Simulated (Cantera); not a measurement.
**Metals in furnace atmospheres: Pb + NH₃ + CO**

Charge: 1 mol Pb, 5.1 mol NH₃, 4.2 mol CO, held at 0.100 bar.

Method: chemical equilibrium by Gibbs-energy minimisation in Cantera with the NASA 1993 tables (ideal gas, pure condensed phases). Candidate condensed phases: C, C₆H₆, C₇H₈, C₈H₁₈, H₂O, Pb, PbO, PbO₂, Pb₃O₄; 139 gas species. The numbers say what is thermodynamically allowed, not how fast it happens.

From 600 °C to 900 °C the condensed part is C(graphite) + Pb(l). From 950 °C to 1100 °C the condensed part is Pb(l). From 1150 °C to 1200 °C nothing is condensed. The main Pb-bearing gas is Pb throughout.

| T (°C) | x H₂ | x CO | x N₂ | x Pb | x H₂O | x CO₂ | x CH₄ | x HCN | n C(graphite) | n Pb(l) |
|---|---|---|---|---|---|---|---|---|---|---|
| 600 | 0.516 | 0.193 | 0.194 | 6.36e-6 | 0.0424 | 0.0423 | 0.0120 | 1.59e-7 | 0.954 | 1.000 |
| 650 | 0.523 | 0.247 | 0.185 | 2.54e-5 | 0.0199 | 0.0192 | 0.00636 | 4.24e-7 | 0.451 | 1.000 |
| 700 | 0.526 | 0.274 | 0.181 | 8.75e-5 | 0.00894 | 0.00750 | 0.00355 | 1.03e-6 | 0.182 | 0.999 |
| 750 | 0.528 | 0.284 | 0.179 | 0.000267 | 0.00411 | 0.00289 | 0.00209 | 2.28e-6 | 0.0701 | 0.996 |
| 800 | 0.529 | 0.288 | 0.178 | 0.000731 | 0.00198 | 0.00117 | 0.00128 | 4.73e-6 | 0.0268 | 0.990 |
| 850 | 0.529 | 0.290 | 0.177 | 0.00183 | 0.00101 | 0.000507 | 0.000821 | 9.16e-6 | 0.00991 | 0.974 |
| 900 | 0.528 | 0.290 | 0.177 | 0.00422 | 0.000543 | 0.000234 | 0.000542 | 1.68e-5 | 0.00315 | 0.939 |
| 950 | 0.526 | 0.289 | 0.176 | 0.00908 | 0.000305 | 0.000115 | 0.000368 | 2.91e-5 | 0 | 0.868 |
| 1000 | 0.521 | 0.286 | 0.174 | 0.0184 | 0.000201 | 6.67e-5 | 0.000225 | 4.24e-5 | 0 | 0.731 |
| 1050 | 0.512 | 0.281 | 0.171 | 0.0352 | 0.000144 | 4.27e-5 | 0.000131 | 5.55e-5 | 0 | 0.475 |
| 1100 | 0.497 | 0.273 | 0.166 | 0.0641 | 0.000110 | 2.93e-5 | 7.19e-5 | 6.59e-5 | 0 | 0.0128 |
| 1150 | 0.497 | 0.273 | 0.166 | 0.0649 | 9.51e-5 | 2.30e-5 | 4.13e-5 | 7.51e-5 | 0 | 0 |
| 1200 | 0.497 | 0.273 | 0.166 | 0.0649 | 8.73e-5 | 1.94e-5 | 2.35e-5 | 8.11e-5 | 0 | 0 |
x: gas mole fraction; n: condensed amount in mol.
